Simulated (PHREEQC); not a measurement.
PHREEQC input (ion-association model, phreeqc.dat):

```
SOLUTION 1
  temp 25
  units mol/kgw
  pH 7 charge
  F 2.9e-05
  C(4) 0.00096
  Na 0.00224
  Cl 0.00032
END
```

Output:

```
Initial solution 1.

-----------------------------Solution composition------------------------------

	Elements           Molality       Moles

	C(4)              9.600e-04   9.600e-04
	Cl                3.200e-04   3.200e-04
	F                 2.900e-05   2.900e-05
	Na                2.240e-03   2.240e-03

----------------------------Description of solution----------------------------

                                       pH  =  10.479      Charge balance
                                       pe  =   4.000
    Specific Conductance (µS/cm,  25°C)  = 286
                        Density (g/cm³)  =   0.99716
                               Volume (L)  =   1.00297
                        Activity of water  =   1.000
                 Ionic strength (mol/kgw)  =   2.809e-03
                       Mass of water (kg)  =   1.000e+00
                 Total alkalinity (eq/kg)  =   1.891e-03
                       Total CO2 (mol/kg)  =   9.600e-04
                       Temperature (°C)  =  25.00
                  Electrical balance (eq)  =   3.586e-15
 Percent error, 100*(Cat-|An|)/(Cat+|An|)  =   0.00
                               Iterations  =   8
                                  Total H  = 1.110131e+02
                                  Total O  = 5.550942e+01

----------------------------Distribution of species----------------------------

                                               Log       Log       Log    mole V
   Species          Molality    Activity  Molality  Activity     Gamma  cm³/mol

   OH-             3.230e-04   3.046e-04    -3.491    -3.516    -0.025     -4.09
   H+              3.506e-11   3.323e-11   -10.455   -10.479    -0.023      0.00
   H2O             5.551e+01   9.999e-01     1.744    -0.000     0.000     18.07
C(4)          9.600e-04
   CO3-2           5.886e-04   4.688e-04    -3.230    -3.329    -0.099     -5.19
   HCO3-           3.516e-04   3.321e-04    -3.454    -3.479    -0.025     24.71
   NaCO3-          1.939e-05   1.830e-05    -4.712    -4.738    -0.025     -1.00
   NaHCO3          3.912e-07   3.915e-07    -6.408    -6.407     0.000      1.80
   CO2             2.480e-08   2.481e-08    -7.606    -7.605     0.000     34.43
   (CO2)2          1.129e-17   1.130e-17   -16.947   -16.947     0.000     68.87
Cl            3.200e-04
   Cl-             3.200e-04   3.018e-04    -3.495    -3.520    -0.025     18.09
F             2.900e-05
   F-              2.897e-05   2.732e-05    -4.538    -4.564    -0.025     -1.30
   NaF             3.293e-08   3.295e-08    -7.482    -7.482     0.000      7.26
   HF              1.360e-12   1.361e-12   -11.866   -11.866     0.000     12.50
   HF2-            1.512e-16   1.427e-16   -15.820   -15.846    -0.025     22.08
H(0)          1.562e-32
   H2              7.810e-33   7.815e-33   -32.107   -32.107     0.000     28.61
Na            2.240e-03
   Na+             2.220e-03   2.096e-03    -2.654    -2.679    -0.025     -1.45
   NaCO3-          1.939e-05   1.830e-05    -4.712    -4.738    -0.025     -1.00
   NaHCO3          3.912e-07   3.915e-07    -6.408    -6.407     0.000      1.80
   NaF             3.293e-08   3.295e-08    -7.482    -7.482     0.000      7.26
   NaOH            6.381e-17   6.385e-17   -16.195   -16.195     0.000     (0)
O(0)          1.364e-28
   O2              6.820e-29   6.825e-29   -28.166   -28.166     0.000     30.40

------------------------------Saturation indices-------------------------------

  Phase               SI** log IAP   log K(298 K,   1 atm)

  CO2(g)           -6.14     -7.61   -1.47  CO2
  H2(g)           -29.01    -32.11   -3.10  H2
  H2O(g)           -1.50     -0.00    1.50  H2O
  Halite           -7.77     -6.20    1.57  NaCl
  O2(g)           -25.27    -28.17   -2.89  O2

**For a gas, SI = log10(fugacity). Fugacity = pressure * phi / 1 atm.
  For ideal gases, phi = 1.
```

This is a speciation only: nothing precipitates in the calculation. Complexes and solids missing from the database can't appear. Rows of some solids may be left out of the saturation table. The pe isn't typed and stays at its default of 4, so the indices of metals, sulfur and redox gases mean little.
